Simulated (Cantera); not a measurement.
Charge: 1 mol Si3N4, 0.083 mol CO2, 4.6 mol H2.

Method: chemical equilibrium by Gibbs-energy minimisation in Cantera with the NASA 1993 tables (ideal gas, pure condensed phases). Candidate condensed phases: C, C6H6, C7H8, C8H18, H2O, Si, SiC, SiO2, Si2N2O, Si3N4; 151 gas species. Mutual solubility and eutectic melting of coexisting phases are not modelled. Equilibrium is a limit: real reactors are often held back by kinetics, nucleation or transport.

Stable condensed phases, one row left out:

```
T in K \ P in Pa
            0.10    0.60     3.6      22     130     770    4600   28000  170000 1000000
   1775        A       B       C       C       C       C       D       E       E       E
   1700        B       C       C       C       C       D       D       E       E       E
   1550        C       C       C       C       D       E       E       E       E       E
   1475        C       C       C       D       E       E       E       E       E       F
   1400        C       C       D       D       E       E       E       E       G       F
   1325        H       D       D       E       E       E       E       I       G       F
   1250        D       E       E       E       E       E       E       G       G       F
   1175        E       E       E       E       E       E       G       G       F       F
   1100        E       E       E       E       E       G       G       G       F       F
   1025        E       E       E       I       G       G       G       F       F       F
```

A: gas only; B: SiC; C: Si + SiC; D: Si + SiC + Si2N2O + Si3N4; E: SiC + Si2N2O + Si3N4; F: Si2N2O + Si3N4; G: C + Si2N2O + Si3N4; H: Si + SiC + Si2N2O; I: C + SiC + Si2N2O + Si3N4.

Task: Give the row for 1625 K.

Result: 0.10: Si + SiC; 0.60: Si + SiC; 3.6: Si + SiC; 22: Si + SiC; 130: Si + SiC + Si2N2O; 770: Si + SiC + Si2N2O + Si3N4; 4600: SiC + Si2N2O + Si3N4; 28000: SiC + Si2N2O + Si3N4; 170000: SiC + Si2N2O + Si3N4; 1000000: SiC + Si2N2O + Si3N4.
